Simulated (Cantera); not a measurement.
An isothermal, constant-pressure homogeneous reactor starts with C2H6 : O2 : N2 = 0.0035 : 0.018 : 1 (molar parts), equivalence ratio 0.68, at 1025 K and 250000 Pa. Integrator tolerance rtol = 1e-08.

Model: GRI-Mech 3.0 (53 species, 325 reactions), integrated in Cantera.

Question: What does this change do: temperature 1025 to 1450 K?

Answer: 
```tsv
quantity	before	after
x(C2H6) at 200 s	<1e-12 (gas-phase equilibrium <1e-12)	<1e-12 (gas-phase equilibrium <1e-12)
x(O2) at 200 s	0.00562 (gas-phase equilibrium 0.00562)	0.00562 (gas-phase equilibrium 0.00553)
x(HCO) at 200 s	<1e-12 (gas-phase equilibrium <1e-12)	<1e-12 (gas-phase equilibrium <1e-12)
x(H2O) at 200 s	0.0103 (gas-phase equilibrium 0.0103)	0.0103 (gas-phase equilibrium 0.0103)
x(CH2CO) at 200 s	<1e-12 (gas-phase equilibrium <1e-12)	<1e-12 (gas-phase equilibrium <1e-12)
x(O) at 200 s	3.52e-11 (gas-phase equilibrium 1.57e-11)	9.58e-8 (gas-phase equilibrium 9.51e-8)
x(NO) at 200 s	2.25e-9 (gas-phase equilibrium 7.49e-6)	3.87e-6 (gas-phase equilibrium 0.000173)
```
